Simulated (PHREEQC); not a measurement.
PHREEQC input (ion-association model, wateq4f.dat):

```
SOLUTION_MASTER_SPECIES
  Tma  Tma+  0  Tma  74.145  # tetramethylammonium, taken as a free cation
SOLUTION_SPECIES
  Tma+ = Tma+
    -log_k 0
    -gamma 4.0 0
  PO4-3 + 3H+ = H3PO4  # constants of phreeqc.dat
    -log_k 21.721
    -delta_h -10.1 kJ
SOLUTION 1
  temp 25
  units mmol/kgw
  pH 7 charge
  F 7.93
  Tma 0.23
  P 15
END
```

Output (species under 1e-08 mol/kgw left out):

```
Initial solution 1.

-----------------------------Solution composition------------------------------

	Elements           Molality       Moles

	F                 7.930e-03   7.930e-03
	P                 1.500e-02   1.500e-02
	Tma               2.300e-04   2.300e-04

----------------------------Description of solution----------------------------

                                       pH  =   2.132      Charge balance
                                       pe  =   4.000
                        Activity of water  =   0.999
                 Ionic strength (mol/kgw)  =   8.254e-03
                       Mass of water (kg)  =   1.000e+00
                 Total alkalinity (eq/kg)  =  -2.270e-02
                       Temperature (°C)  =  25.00
                  Electrical balance (eq)  =   1.125e-16
 Percent error, 100*(Cat-|An|)/(Cat+|An|)  =   0.00
                               Iterations  =   9
                                  Total H  = 1.110651e+02
                                  Total O  = 5.556622e+01

----------------------------Distribution of species----------------------------

                                               Log       Log       Log    mole V
   Species          Molality    Activity  Molality  Activity     Gamma  cm³/mol

   H+              8.024e-03   7.377e-03    -2.096    -2.132    -0.037      0.00
   H2O             5.551e+01   9.995e-01     1.744    -0.000     0.000     18.07
F             7.930e-03
   HF              6.948e-03   6.961e-03    -2.158    -2.157     0.001     (0)
   F-              6.930e-04   6.292e-04    -3.159    -3.201    -0.042     (0)
   H2F2            1.260e-04   1.263e-04    -3.899    -3.899     0.001     (0)
   HF2-            1.851e-05   1.681e-05    -4.733    -4.775    -0.042     (0)
P             1.500e-02
   H2PO4-          7.542e-03   6.880e-03    -2.123    -2.162    -0.040     (0)
   H3PO4           7.458e-03   7.472e-03    -2.127    -2.127     0.001     (0)
   HPO4-2          8.395e-08   5.791e-08    -7.076    -7.237    -0.161     (0)
Tma           2.300e-04
   Tma+            2.300e-04   2.091e-04    -3.638    -3.680    -0.041     (0)

------------------------------Saturation indices-------------------------------

  Phase               SI** log IAP   log K(298 K,   1 atm)

  H2(g)           -12.26    -15.41   -3.15  H2
  H2O(g)           -1.51     -0.00    1.51  H2O
  O2(g)           -58.66    -61.55   -2.89  O2

**For a gas, SI = log10(fugacity). Fugacity = pressure * phi / 1 atm.
  For ideal gases, phi = 1.
```

This is a speciation only: nothing precipitates in the calculation. (CH3)4N+ isn't in the database: it is added as a free cation with an ion size of 4 Å. H3PO4, which wateq4f.dat lacks, is added to it with the constant of phreeqc.dat. Rows of some solids may be left out of the saturation table. The pe isn't typed and stays at its default of 4, so the indices of metals, sulfur and redox gases mean little.
